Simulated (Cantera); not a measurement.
Standard-state values (1 bar) from the NASA 1993 polynomials, evaluated with Cantera. Values are per mole of reaction as written; species without (g) are pure solids or liquids, kept so even where they would boil at 1 bar.

Q: Between 300 and 1425 K, where is each reaction favourable under standard conditions?
- 4 NH₃(g) + 8 CrO₃(g) ⇌ 4 Cr₂N + 9 O₂(g) + 6 H₂O(g)
- 7 O₂(g) + 4 CrN ⇌ 2 N₂O(g) + 4 CrO₃(g)

A: 
- 4 NH₃(g) + 8 CrO₃(g) ⇌ 4 Cr₂N + 9 O₂(g) + 6 H₂O(g): ΔG° is 472 kJ at 300 K and -4 kJ at 1425 K; it changes sign between 1375 and 1425 K. ΔH° is 664 kJ and ΔS° 469 J/K at 1425 K.
- 7 O₂(g) + 4 CrN ⇌ 2 N₂O(g) + 4 CrO₃(g): ΔG° is -515 kJ at 300 K and -365 kJ at 1425 K; it stays negative (K > 1). ΔH° is -585 kJ and ΔS° -154 J/K at 1425 K.
